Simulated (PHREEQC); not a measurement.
Dissolve 15 mmol/kgw TMAH, 0.78 mmol/kgw H4SiO4 and 22 mmol/kgw K2CO3 at 20 °C. Closed to the air; pH follows from the charge balance.

Equilibrium calculation in PHREEQC: ion-association model, wateq4f.dat.

Each row changes one thing in this solution. Precipitation was switched off in this run.

```
case                                           pH  ionic strength (mol/kgw)  H3SiO4- (mol/kgw)  H2SiO4-2 (mol/kgw)  H4SiO4 (mol/kgw)  SI of Quartz (SiO2)
------------------------------------------  -----  ------------------------  -----------------  ------------------  ----------------  -------------------
as made                                     12.21                    0.0809           0.000675            0.000102           2.57e-6                -1.52
K2CO3 from 0.022 to 0.0242 mol/kgw          12.21                    0.0875           0.000674            0.000103           2.57e-6                -1.53
K2CO3 replaced by KCl at the same molality  12.24                    0.0371           0.000683             9.41e-5           2.65e-6                -1.52
K2CO3 replaced by KI at the same molality   12.24                    0.0371           0.000683             9.41e-5           2.65e-6                -1.52
TMAH from 0.015 to 0.15 mol/kgw             13.19                     0.216           0.000282            0.000498           1.00e-7                -2.92
0.01 mol/kgw H3PO4 added                    10.48                    0.0848           0.000646             1.83e-6          0.000132                +0.19
```

Some of these states are supersaturated (in Quartz (slow to form), for instance). (CH3)4N+ isn't in the database: it is added as a free cation with an ion size of 4 Å. H3PO4, which wateq4f.dat lacks, is added to it with the constant of phreeqc.dat.
